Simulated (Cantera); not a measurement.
A perfectly stirred reactor is fed with C2H6 : O2 : N2 = 1 : 3.65 : 13.7 (molar parts), equivalence ratio 0.96, at 1500000 Pa; it is adiabatic with a 550 K inlet, and is followed from long to short residence time, starting on the burning branch (τ in s: 0.1, 0.043, 0.018, 0.0076, 0.0032, 0.0013, 0.00056, 0.00023, 9.8e-05, 4.1e-05, 1.7e-05, 7.2e-06, 3e-06).

Detailed kinetics in Cantera: GRI-Mech 3.0 (53 species, 325 reactions). The pressure lies above the range GRI-Mech 3.0 was tuned for (to about 10 atm).

Question: What does this change do: inlet temperature 550 to 325 K?

Answer: 
| quantity | before | after |
|---|---|---|
| blow-out, bracketed by the residence times tried | burning at 17.0 µs, out at 7.20 µs | burning at 17.0 µs, out at 7.20 µs |
| x(C2H6) at τ = 0.100 s | 1.72e-8 | 3.36e-8 |
| x(O2) at τ = 0.100 s | 0.00931 | 0.00844 |
| x(HCO) at τ = 0.100 s | 4.56e-9 | 2.37e-9 |
| x(CH2O) at τ = 0.100 s | 4.35e-8 | 7.56e-8 |
| x(N2O) at τ = 0.100 s | 8.41e-7 | 6.33e-7 |
| x(C2H6) at τ = 0.560 ms | 2.85e-6 | 5.03e-6 |
| x(O2) at τ = 0.560 ms | 0.0133 | 0.0128 |
| x(HCO) at τ = 0.560 ms | 2.68e-7 | 2.70e-7 |
| x(CH2O) at τ = 0.560 ms | 4.89e-6 | 6.18e-6 |
| x(N2O) at τ = 0.560 ms | 1.07e-6 | 1.01e-6 |
